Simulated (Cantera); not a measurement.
Equilibrium for aluminium nitride and oxide growth: Al(CH3)3 + O2 + N2

A closed system holds: 1 mol Al(CH3)3, a varied amount of O2, 14 mol N2, equilibrated at 97.0 Pa.

These are equilibrium values from Cantera (NASA tables, ideal gas, pure condensed phases), not measurements of a reactor. Candidate condensed phases: Al, AlN, Al2O3, C, C6H6, C7H8, C8H18, H2O; 148 gas species. The feed counts by its element totals alone. Mutual solubility and eutectic melting of coexisting phases are not modelled. Kinetics and transport are ignored.

Stable condensed phases:

```
T in K \ n(O2) in mol
         0.31 0.54 0.94  1.6  2.9    5  8.7   15
   1798     A    A    A    B    C    C    C    C
   1698     A    A    A    B    C    C    C    C
   1598     A    A    A    B    C    C    C    C
   1498     A    A    A    B    C    C    C    C
   1398     A    A    A    B    C    C    C    C
   1298     A    A    D    E    C    C    C    C
   1198     D    D    E    E    C    C    C    C
   1098     D    D    E    E    C    C    C    C
    998     D    D    E    E    C    C    C    C
    898     D    D    E    E    C    C    C    C
```

A: AlN + C; B: AlN + Al2O3; C: Al2O3; D: AlN + Al2O3 + C; E: Al2O3 + C.
